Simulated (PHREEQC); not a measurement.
Part of a PHREEQC output (ion-association model, phreeqc.dat) (species under 1e-09 mol/kgw left out):

```
Initial solution 1.

-----------------------------Solution composition------------------------------

	Elements           Molality       Moles

	Cd                1.900e-02   1.900e-02
	Cl                1.120e-01   1.120e-01

----------------------------Description of solution----------------------------

                                       pH  =   1.211      Charge balance
                                       pe  =   4.000
    Specific Conductance (µS/cm,   3°C)  = 15410
                        Density (g/cm³)  =   1.00457
                               Volume (L)  =   1.00161
                        Activity of water  =   0.997
                 Ionic strength (mol/kgw)  =   9.807e-02
                       Mass of water (kg)  =   1.000e+00
                 Total alkalinity (eq/kg)  =  -7.400e-02
                       Temperature (°C)  =   3.00
                  Electrical balance (eq)  =  -2.651e-14
 Percent error, 100*(Cat-|An|)/(Cat+|An|)  =  -0.00
                               Iterations  =  10
                                  Total H  = 1.110864e+02
                                  Total O  = 5.550622e+01

----------------------------Distribution of species----------------------------

                                               Log       Log       Log    mole V
   Species          Molality    Activity  Molality  Activity     Gamma  cm³/mol

   H+              7.400e-02   6.147e-02    -1.131    -1.211    -0.081      0.00
   H2O             5.551e+01   9.968e-01     1.744    -0.001     0.000     18.02
Cd            1.900e-02
   CdCl+           1.233e-02   9.728e-03    -1.909    -2.012    -0.103     -1.76
   Cd+2            3.911e-03   1.514e-03    -2.408    -2.820    -0.412    -19.98
   CdCl2           2.646e-03   2.706e-03    -2.577    -2.568     0.010     23.14
   CdCl3-          1.103e-04   8.697e-05    -3.958    -4.061    -0.103     92.39
Cl            1.120e-01
   Cl-             9.404e-02   7.283e-02    -1.027    -1.138    -0.111     17.00
   CdCl+           1.233e-02   9.728e-03    -1.909    -2.012    -0.103     -1.76
   CdCl2           2.646e-03   2.706e-03    -2.577    -2.568     0.010     23.14
   CdCl3-          1.103e-04   8.697e-05    -3.958    -4.061    -0.103     92.39

------------------------------Saturation indices-------------------------------

  Phase               SI** log IAP   log K(276 K,   1 atm)

  Cd(OH)2         -14.05     -0.40   13.65  Cd(OH)2
  H2(g)           -10.44    -13.47   -3.03  H2
  H2O(g)           -2.12     -0.00    2.12  H2O
  O2(g)           -70.42    -73.11   -2.69  O2

**For a gas, SI = log10(fugacity). Fugacity = pressure * phi / 1 atm.
  For ideal gases, phi = 1.
```

Problem. What share of the Cl does its main species hold, and what mean charge does dissolved Cl carry?

Solution. Cl- holds 84 % of the Cl; over all its species the charge per Cl is -0.73.

No solid was allowed to form. Species that the database lacks are ignored. Away from 25 °C the constants follow the database's enthalpies or fits; those with neither stay at their 25 °C values. Rows of some solids may be left out of the saturation table. The pe isn't typed and stays at its default of 4, so the indices of metals, sulfur and redox gases mean little. The printed conductance leaves out ions that have no diffusion coefficient in the database. Solids whose constants lack an enthalpy keep their 25 °C log K in the table.
